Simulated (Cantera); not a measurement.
Charge: 1 mol SiO2, 0.33 mol CH4, a varied amount of H2, 0.67 mol C, equilibrated at 0.250 bar.

Cantera equilibrium calculation (NASA polynomials, part measured and part estimated; ideal gas, pure solids and liquids). Candidate condensed phases: C, C6H6, C7H8, C8H18, H2O, Si, SiC, SiO2; 123 gas species. Mutual solubility and eutectic melting of coexisting phases are not modelled. The tables hold silica as quartz up to 1696 K and as liquid above; real silica turns to tridymite and cristobalite and melts near 1996 K. The numbers say what is thermodynamically allowed, not how fast it happens.

Task: What condenses at these points (T in K, n(H2) in mol): (1948, 1.6); (1948, 2.3); (1998, 1.2); (1848, 1.9); (1873, 2.3); (1873, 0.45)?

Result: 
```json
[
 {"T (K)": "1948", "n(H2) in mol": "1.6", "condensed phases": "gas only", "Si condensed (%)": "0.0"},
 {"T (K)": "1948", "n(H2) in mol": "2.3", "condensed phases": "gas only", "Si condensed (%)": "0.0"},
 {"T (K)": "1998", "n(H2) in mol": "1.2", "condensed phases": "gas only", "Si condensed (%)": "0.0"},
 {"T (K)": "1848", "n(H2) in mol": "1.9", "condensed phases": "SiC + SiO2", "Si condensed (%)": "32.4"},
 {"T (K)": "1873", "n(H2) in mol": "2.3", "condensed phases": "SiC", "Si condensed (%)": "0.0"},
 {"T (K)": "1873", "n(H2) in mol": "0.45", "condensed phases": "SiC + SiO2", "Si condensed (%)": "48.0"}
]
```
